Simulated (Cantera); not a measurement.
**Dilute partial oxidation**

An isothermal, constant-pressure homogeneous reactor starts with 0.920 % C2H6, 1.17 % O2, 97.9 % N2, equivalence ratio 2.7, at 1575 K and 2.00 bar.

Detailed kinetics in Cantera: GRI-Mech 3.0 (53 species, 325 reactions).

```json
[
 {"t (s)": "5.00e-5", "x C2H6": "0.00477", "x O2": "0.0110", "x N2O": "1.48e-9", "x CH2CO": "6.72e-5", "x O": "4.57e-6"},
 {"t (s)": "0.000121", "x C2H6": "0.000671", "x O2": "0.00838", "x N2O": "6.13e-9", "x CH2CO": "0.000392", "x O": "1.02e-5"},
 {"t (s)": "0.000292", "x C2H6": "3.83e-5", "x O2": "0.00331", "x N2O": "1.10e-8", "x CH2CO": "0.000134", "x O": "3.96e-6"},
 {"t (s)": "0.000707", "x C2H6": "1.80e-5", "x O2": "0.00130", "x N2O": "8.70e-9", "x CH2CO": "4.43e-5", "x O": "7.10e-7"},
 {"t (s)": "0.00171", "x C2H6": "8.51e-6", "x O2": "0.000564", "x N2O": "5.36e-9", "x CH2CO": "2.67e-5", "x O": "1.43e-7"},
 {"t (s)": "0.00414", "x C2H6": "3.57e-6", "x O2": "0.000241", "x N2O": "2.57e-9", "x CH2CO": "1.39e-5", "x O": "2.99e-8"},
 {"t (s)": "0.0100", "x C2H6": "1.32e-6", "x O2": "9.30e-5", "x N2O": "8.20e-10", "x CH2CO": "5.35e-6", "x O": "5.91e-9"},
 {"t (s)": "0.0242", "x C2H6": "5.21e-7", "x O2": "2.86e-5", "x N2O": "1.52e-10", "x CH2CO": "1.72e-6", "x O": "1.05e-9"},
 {"t (s)": "0.0585", "x C2H6": "3.06e-7", "x O2": "4.45e-6", "x N2O": "2.54e-11", "x CH2CO": "7.09e-7", "x O": "1.30e-10"},
 {"t (s)": "0.141", "x C2H6": "2.53e-7", "x O2": "8.84e-8", "x N2O": "9.23e-12", "x CH2CO": "5.40e-7", "x O": "8.81e-12"},
 {"t (s)": "0.342", "x C2H6": "2.13e-7", "x O2": "8.61e-12", "x N2O": "5.44e-12", "x CH2CO": "5.05e-7", "x O": "6.20e-12"},
 {"t (s)": "0.827", "x C2H6": "1.62e-7", "x O2": "1.77e-12", "x N2O": "2.61e-12", "x CH2CO": "4.63e-7", "x O": "5.96e-12"},
 {"t (s)": "2.00", "x C2H6": "1.15e-7", "x O2": "1.57e-12", "x N2O": "1.93e-12", "x CH2CO": "4.00e-7", "x O": "5.83e-12"}
]
```
x: mole fraction; the columns are a selection and need not sum to one.

Equilibrium at this temperature and pressure: C2H6 <1e-12, O2 <1e-12, N2O <1e-12, CH2CO <1e-12, O 4.60e-12 (gas phase only).
